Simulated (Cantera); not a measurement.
## Equilibrium for carbothermic reduction: SiO2 + C + CO + CH4

Input: 1 mol SiO2, 0.95 mol C, 1.6 mol CO, 1.7 mol CH4.

These are equilibrium values from Cantera (NASA tables, ideal gas, pure condensed phases), not measurements of a reactor. Candidate condensed phases: C, C6H6, C7H8, C8H18, H2O, Si, SiC, SiO2; 123 gas species. Mutual solubility and eutectic melting of coexisting phases are not modelled. The tables hold silica as quartz up to 1696 K and as liquid above; real silica turns to tridymite and cristobalite and melts near 1996 K. Rates play no part.

Task: Map the stable condensed phases over T = 1673, 1723, 1773, 1823, 1873, 1923, 1973, 2023, 2073, 2123, 2173, 2223, 2273, 2323 K and P in Pa = 10, 32, 100, 320, 1000, 3200, 10000, 32000, 100000, 320000, 1000000.

Result: 
```
T in K \ P in Pa
              10      32     100     320    1000    3200   10000   32000  100000  320000 1000000
   2323        A       A       A       B       C       C       C       C       C       C       C
   2273        A       A       A       C       C       C       C       C       C       C       C
   2223        A       A       B       C       C       C       C       C       C       C       C
   2173        A       B       C       C       C       C       C       C       C       C       C
   2123        A       B       C       C       C       C       C       C       C       C       C
   2073        B       C       C       C       C       C       C       C       C       C       D
   2023        C       C       C       C       C       C       C       C       C       C       D
   1973        C       C       C       C       C       C       C       C       C       C       D
   1923        C       C       C       C       C       C       C       C       C       D       E
   1873        C       C       C       C       C       C       C       C       C       D       F
   1823        C       C       C       C       C       C       C       C       D       E       F
   1773        C       C       C       C       C       C       C       D       D       F       F
   1723        C       C       C       C       C       C       C       D       E       F       F
   1673        C       C       C       C       C       C       D       D       F       F       F
```
A: C; B: C + SiC; C: SiC; D: SiC + SiO2; E: C + SiC + SiO2; F: C + SiO2.
